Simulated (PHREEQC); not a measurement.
Synthetic water in mg/kgw, 40 °C, pH 7.47: Na 5220; K 635; Ca 668; Mg 351; Cl 11100; S(6) as SO4 39.6; Alkalinity as HCO3 4.42; Si as SiO2 5.53; Sr 3.34.

Valence states are taken as typed.

Computed with PHREEQC (Pitzer model, pitzer.dat).

Problem. Give the saturation index SI = log(IAP/K) of Hexahydrite (MgSO4:6H2O), Sylvite (KCl), Magnesite (MgCO3), Celestite (SrSO4), SiO2(a) (SiO2), Thenardite (Na2SO4), Gypsum (CaSO4:2H2O), before anything precipitates. Which could form?

Solution. Hexahydrite -5.07; Sylvite -3.67; Magnesite -1.59; Celestite -2.51; SiO2(a) -1.48; Thenardite -5.46; Gypsum -2.00. All of them are undersaturated. (pH 7.47.)

Away from 25 °C the constants follow the database's enthalpies or fits; those with neither stay at their 25 °C values.

A positive SI says that a solid can form, not how fast.
